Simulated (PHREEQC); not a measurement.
Part of a PHREEQC output (ion-association model, wateq4f.dat) (species under 1e-09 mol/kgw left out):

```
Initial solution 1.

-----------------------------Solution composition------------------------------

	Elements           Molality       Moles

	Cs                1.600e-04   1.600e-04
	F                 4.620e-03   4.620e-03
	P                 6.000e-05   6.000e-05
	Si                4.100e-04   4.100e-04

----------------------------Description of solution----------------------------

                                       pH  =   2.862      Charge balance
                                       pe  =   4.000
                        Activity of water  =   1.000
                 Ionic strength (mol/kgw)  =   1.907e-03
                       Mass of water (kg)  =   1.000e+00
                 Total alkalinity (eq/kg)  =  -4.520e-03
                       Temperature (°C)  =  25.00
                  Electrical balance (eq)  =   1.080e-15
 Percent error, 100*(Cat-|An|)/(Cat+|An|)  =   0.00
                               Iterations  =   8
                                  Total H  = 1.110162e+02
                                  Total O  = 5.550686e+01

----------------------------Distribution of species----------------------------

                                               Log       Log       Log    mole V
   Species          Molality    Activity  Molality  Activity     Gamma  cm³/mol

   H+              1.438e-03   1.374e-03    -2.842    -2.862    -0.020      0.00
   H2O             5.551e+01   9.999e-01     1.744    -0.000     0.000     18.07
Cs            1.600e-04
   Cs+             1.600e-04   1.524e-04    -3.796    -3.817    -0.021     (0)
F             4.620e-03
   HF              1.814e-03   1.815e-03    -2.741    -2.741     0.000     (0)
   F-              9.243e-04   8.803e-04    -3.034    -3.055    -0.021     (0)
   SiF6-2          3.087e-04   2.549e-04    -3.511    -3.594    -0.083     (0)
   H2F2            8.576e-06   8.580e-06    -5.067    -5.066     0.000     (0)
   HF2-            6.435e-06   6.129e-06    -5.191    -5.213    -0.021     (0)
P             6.000e-05
   H2PO4-          5.030e-05   4.796e-05    -4.298    -4.319    -0.021     (0)
   H3PO4           9.701e-06   9.705e-06    -5.013    -5.013     0.000     (0)
   HPO4-2          2.623e-09   2.166e-09    -8.581    -8.664    -0.083     (0)
Si            4.100e-04
   SiF6-2          3.087e-04   2.549e-04    -3.511    -3.594    -0.083     (0)
   H4SiO4          1.013e-04   1.014e-04    -3.994    -3.994     0.000     (0)

------------------------------Saturation indices-------------------------------

  Phase               SI** log IAP   log K(298 K,   1 atm)

  Chalcedony       -0.44     -3.99   -3.55  SiO2
  Cristobalite     -0.41     -3.99   -3.59  SiO2
  H2(g)           -13.72    -16.87   -3.15  H2
  H2O(g)           -1.51     -0.00    1.51  H2O
  O2(g)           -55.74    -58.63   -2.89  O2
  Quartz           -0.01     -3.99   -3.98  SiO2
  Silicagel        -0.98     -3.99   -3.02  SiO2
  SiO2(a)          -1.28     -3.99   -2.71  SiO2

**For a gas, SI = log10(fugacity). Fugacity = pressure * phi / 1 atm.
  For ideal gases, phi = 1.
```

What share of the Si does its main species hold, and what mean charge does dissolved Si carry?

SiF6-2 holds 75 % of the Si; over all its species the charge per Si is -1.51.

This is a speciation only: nothing precipitates in the calculation. Complexes and solids missing from the database can't appear. H3PO4, which wateq4f.dat lacks, is added to it with the constant of phreeqc.dat. SiF6-2 is the database's only silicon fluoride. Rows of some solids may be left out of the saturation table. The pe isn't typed and stays at its default of 4, so the indices of metals, sulfur and redox gases mean little.
